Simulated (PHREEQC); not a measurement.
Make-up at 25 °C: 0.077 mol H3AsO3, 4.1e-05 mol Cs2CO3 and 0.00027 mol LiI per kg of water. Closed to the air; pH follows from the charge balance.

All values are PHREEQC results (ion-association model, wateq4f.dat), not measurements.

No solid was allowed to form.

**Question.** What pH, ionic strength does the model give?

**Answer.** pH 6.09; ionic strength 0.000353 mol/kgw.

**Question.** In which forms is C present?

**Answer.** CO2 64 %, HCO3- 36 % of the C.
